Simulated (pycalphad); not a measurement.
CALPHAD calculation (pycalphad, COST 507 light-alloy database (1999)), 1 atm. The database dates from 1999; later assessments differ in places, in temperatures and in the compounds included. Phase fractions are per mole of atoms. Diffusion is slow at the low end, where real alloys seldom reach equilibrium.

Give the equilibrium state of Cu-18.7Si (at.%) at 277 °C.

CU19SI6_ETA, fraction 0.715, with 24.0 Si at.%; fcc, fraction 0.285, with 5.4 Si at.%.

Give the equilibrium state of Cu-18.7Si (at.%) at 727 °C.

CU33SI7_DELTA, fraction 0.520, with 17.5 Si at.%; CU4SI_EPSILON, fraction 0.480, with 20.0 Si at.%.

Database names, with the compositions (at.%) that they take in these runs: CU33SI7_DELTA: Cu 82 Si 18; CU4SI_EPSILON: Cu 80 Si 20; CU19SI6_ETA: Cu 76 Si 24.
